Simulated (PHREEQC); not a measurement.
Part of a PHREEQC output (ion-association model, wateq4f.dat) (species under 1e-09 mol/kgw left out):

```
Initial solution 1.

-----------------------------Solution composition------------------------------

	Elements           Molality       Moles

	Cl                3.000e-01   3.000e-01
	Ni                4.000e-01   4.000e-01
	S(6)              2.500e-01   2.500e-01

----------------------------Description of solution----------------------------

                                       pH  =   5.318      Charge balance
                                       pe  =   4.000
                        Activity of water  =   0.988
                 Ionic strength (mol/kgw)  =   6.966e-01
                       Mass of water (kg)  =   1.000e+00
                 Total alkalinity (eq/kg)  =  -1.876e-14
                       Temperature (°C)  =  73.00
                  Electrical balance (eq)  =   5.007e-12
 Percent error, 100*(Cat-|An|)/(Cat+|An|)  =   0.00
                               Iterations  =   8
                                  Total H  = 1.110125e+02
                                  Total O  = 5.650626e+01

----------------------------Distribution of species----------------------------

                                               Log       Log       Log    mole V
   Species          Molality    Activity  Molality  Activity     Gamma  cm³/mol

   H+              6.522e-06   4.803e-06    -5.186    -5.318    -0.133      0.00
   OH-             6.300e-08   3.656e-08    -7.201    -7.437    -0.236     (0)
   H2O             5.551e+01   9.875e-01     1.744    -0.005     0.000     18.46
Cl            3.000e-01
   Cl-             2.526e-01   1.501e-01    -0.598    -0.824    -0.226     (0)
   NiCl+           2.832e-02   2.060e-02    -1.548    -1.686    -0.138     (0)
   NiCl2           9.563e-03   1.123e-02    -2.019    -1.950     0.070     (0)
Ni            4.000e-01
   Ni+2            1.951e-01   5.463e-02    -0.710    -1.263    -0.553     (0)
   NiSO4           1.667e-01   1.956e-01    -0.778    -0.709     0.070     (0)
   NiCl+           2.832e-02   2.060e-02    -1.548    -1.686    -0.138     (0)
   NiCl2           9.563e-03   1.123e-02    -2.019    -1.950     0.070     (0)
   Ni(SO4)2-2      3.383e-04   9.474e-05    -3.471    -4.023    -0.553     (0)
   NiOH+           3.900e-05   2.837e-05    -4.409    -4.547    -0.138     (0)
S(6)          2.500e-01
   NiSO4           1.667e-01   1.956e-01    -0.778    -0.709     0.070     (0)
   SO4-2           8.264e-02   1.287e-02    -1.083    -1.890    -0.808     (0)
   Ni(SO4)2-2      3.383e-04   9.474e-05    -3.471    -4.023    -0.553     (0)
   HSO4-           3.254e-05   2.020e-05    -4.488    -4.695    -0.207     (0)

------------------------------Saturation indices-------------------------------

  Phase               SI** log IAP   log K(346 K,   1 atm)

  Bunsenite        -0.65      9.37   10.02  NiO
  H2(g)           -18.64    -21.97   -3.33  H2
  H2O(g)           -0.45     -0.01    0.44  H2O
  Morenosite       -1.13     -3.19   -2.06  NiSO4:7H2O
  Ni(OH)2          -4.53      9.36   13.89  Ni(OH)2
  Ni4(OH)6SO4      -7.06     24.94   32.00  Ni4(OH)6SO4
  O2(g)           -32.02    -35.12   -3.09  O2
  Retgersite       -1.26     -3.19   -1.93  NiSO4:6H2O

**For a gas, SI = log10(fugacity). Fugacity = pressure * phi / 1 atm.
  For ideal gases, phi = 1.
```

Task: What share of the Cl does its main species hold, and what mean charge does dissolved Cl carry?

Result: Cl- holds 84 % of the Cl; over all its species the charge per Cl is -0.75.

No solid was allowed to form. Away from 25 °C the constants follow the database's enthalpies or fits; those with neither stay at their 25 °C values. Rows of some solids may be left out of the saturation table. The pe isn't typed and stays at its default of 4, so the indices of metals, sulfur and redox gases mean little. Solids whose constants lack an enthalpy keep their 25 °C log K in the table.
